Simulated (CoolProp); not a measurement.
The fluid at 406.37 K and 7.86 MPa flows at 4.1 m/s in a round tube of 6 mm bore and 45 µm roughness, fully developed (64/Re and Nu = 3.66 if laminar; Colebrook and Gnielinski if turbulent). The same conditions are run with several fluids, on thermodynamics alone (safety and materials aside).

The numbers come from the reference Helmholtz-energy equation of state of each fluid (CH2F2 (R32): Tillner-Roth 1997; R1234yf: Lemmon 2022; propylene: Lemmon 2013; R227EA: Lemmon 2016; R134a: Tillner-Roth 1994) in CoolProp.

Task: Rank CH2F2 (R32), R1234yf, propylene, R227EA, R134a by Reynolds number, highest first.

Result: R134a (333000), R227EA (323000), R1234yf (310000), CH2F2 (R32) (214000), propylene (197000)

| fluid | Darcy friction factor | pressure drop (Pa/m) | heat-transfer coefficient (W/(m² K)) | mass flow (kg/h) |
|---|---|---|---|---|
| CH2F2 (R32) | 0.0348 | 9050 | 6170 | 77.5 |
| R1234yf | 0.0347 | 31300 | 13900 | 269 |
| propylene | 0.0348 | 10400 | 12000 | 88.8 |
| R227EA | 0.0347 | 44300 | 14500 | 381 |
| R134a | 0.0347 | 30900 | 16000 | 266 |

Transport values come from each fluid's own correlations; those of CH2F2 (R32), R1234yf, propylene, R227EA, R134a are estimates that may be off by 10 % or more.
